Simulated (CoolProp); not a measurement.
Acetone at 282.67 K and 0.0125 MPa is throttled through a valve to 0.00129 MPa with no heat exchange. Each further row changes one setting.

Model: reference Helmholtz-energy equation of state, Lemmon 2006, in CoolProp. It is a short technical equation, of lower accuracy than the large ones.

| case | temperature change (K) | final density (kg/m³) |
|---|---|---|
| as stated | -2.2 | 0.0322 |
| outlet pressure 0.000387 MPa | [?] | [?] |
| outlet pressure 0.00168 MPa | -2.2 | [?] |

**Question.** Complete the blanks.

**Answer.** 
- outlet pressure 0.000387 MPa, temperature change (K): -2.4
- outlet pressure 0.000387 MPa, final density (kg/m³): 0.00965
- outlet pressure 0.00168 MPa, final density (kg/m³): 0.0419
